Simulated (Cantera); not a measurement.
Thermodynamics of silicon oxide and oxynitride deposition, feed SiH₄ + O₃ + N₂

Charge: 1 mol SiH₄, 0.6 mol O₃, 16 mol N₂.

Cantera equilibrium calculation (NASA polynomials, part measured and part estimated; ideal gas, pure solids and liquids). Candidate condensed phases: H₂O, Si, SiO₂, Si₂N₂O, Si₃N₄; 35 gas species. N₂ is the only nitrogen source here; it is nearly inert below about 1500 K, so the nitride shown seldom forms there in practice. Mutual solubility and eutectic melting of coexisting phases are not modelled. The tables hold silica as quartz up to 1696 K and as liquid above; real silica turns to tridymite and cristobalite and melts near 1996 K. Equilibrium is a limit: real reactors are often held back by kinetics, nucleation or transport.

Stable condensed phases:

```
T in K \ P in Pa
              5     21     85    350   1400   5900  24000 100000
   1650       A      A      A      A      A      B      B      B
   1550       A      A      A      A      B      B      B      B
   1450       A      A      B      B      B      B      B      B
   1350       A      B      B      B      B      B      B      B
   1250       B      B      B      B      B      B      B      B
   1150       B      B      B      B      B      B      B      B
   1050       B      B      B      B      B      B      B      B
    950       B      B      B      B      B      B      B      B
    850       B      B      B      B      B      B      B      B
```

A: SiO₂; B: SiO₂ + Si₂N₂O.
